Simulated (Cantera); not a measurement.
Cantera run:

```python
import numpy as np
import cantera as ct

gas_names = """
    CH3OH C3H8 H2O2 C6H6 O C2H4
""".split()
cond_names = """
    TiO2(ru) TiO2(L) Ti4O7(s) Ti4O7(L) TiC(s) TiC(L)
""".split()


def load(file, names, dense=False):
    # The tables refer to 1 bar. Condensed volumes are neglected.
    table = {s.name: s for s in ct.Species.list_from_file(file)}
    out = []
    for n in names:
        d = dict(table[n].input_data)
        d["thermo"] = dict(d["thermo"], **{"reference-pressure": 1e5})
        if dense:
            d["equation-of-state"] = {"model": "constant-volume", "density": "1e6 g/cm^3"}
        out.append(ct.Species.from_dict(d))
    return out


species = {s.name: s for s in load("nasa_gas.yaml", gas_names) + load("nasa_condensed.yaml", cond_names)}
# Each term lists the table entries of one substance; the one whose range holds T is used.
reactions = {
    '3 CH3OH(g) + 4 TiO2 = Ti4O7 + C3H8(g) + 2 H2O2(g)':
        [(-3, ['CH3OH']), (-4, ['TiO2(ru)', 'TiO2(L)']), (1, ['Ti4O7(s)', 'Ti4O7(L)']), (1, ['C3H8']), (2, ['H2O2'])],
    '2 C6H6(g) + 6 TiO2 = 6 TiC + 12 O(g) + 3 C2H4(g)':
        [(-2, ['C6H6']), (-6, ['TiO2(ru)', 'TiO2(L)']), (6, ['TiC(s)', 'TiC(L)']), (12, ['O']), (3, ['C2H4'])],
}


def pick(names, T):
    return next(species[n] for n in names if species[n].thermo.min_temp <= T <= species[n].thermo.max_temp)


results = []
for label, terms in reactions.items():
    print(label)
    print("     T/K   dH/kJ  dS/(J/K)   dG/kJ   log10 K")
    for T in [300, 2625, 2675, 2725, 2775, 2825, 2875, 2925]:
        used = [(nu, pick(names, T)) for nu, names in terms]
        dH = sum(nu * s.thermo.h(T) for nu, s in used) / 1e6
        dS = sum(nu * s.thermo.s(T) for nu, s in used) / 1e3
        dG = dH - T * dS / 1e3
        logK = -dG * 1e6 / (ct.gas_constant * T * np.log(10))
        results.append((label, T, dH, dS, dG, logK, [s.name for _, s in used]))
        print(f"{T:8g} {dH:8.1f} {dS:8.1f} {dG:8.1f} {logK:8.2f}")
```

Output:

```
3 CH3OH(g) + 4 TiO2 = Ti4O7 + C3H8(g) + 2 H2O2(g)
     T/K   dH/kJ  dS/(J/K)   dG/kJ   log10 K
     300    600.0     17.6    594.7  -103.55
    2625    613.3     60.0    455.8    -9.07
    2675    613.1     59.9    452.8    -8.84
    2725    612.9     59.8    449.8    -8.62
    2775    612.6     59.8    446.8    -8.41
    2825    612.4     59.7    443.8    -8.21
    2875    612.1     59.6    440.8    -8.01
    2925    611.9     59.5    437.9    -7.82
2 C6H6(g) + 6 TiO2 = 6 TiC + 12 O(g) + 3 C2H4(g)
     T/K   dH/kJ  dS/(J/K)   dG/kJ   log10 K
     300   7545.9   1896.4   6977.0 -1214.78
    2625   7047.2   1684.0   2626.7   -52.27
    2675   7041.2   1681.7   2542.6   -49.65
    2725   7035.4   1679.6   2458.6   -47.13
    2775   7029.7   1677.5   2374.6   -44.70
    2825   7024.3   1675.6   2290.8   -42.36
    2875   7019.0   1673.7   2207.1   -40.10
    2925   7013.8   1671.9   2123.4   -37.92
```

Cantera with NASA thermochemical tables; ideal gases at 1 bar, condensed phases pure. TiC: taken at fixed stoichiometry. Condensed species are held in their standard states even where they would react or evaporate.
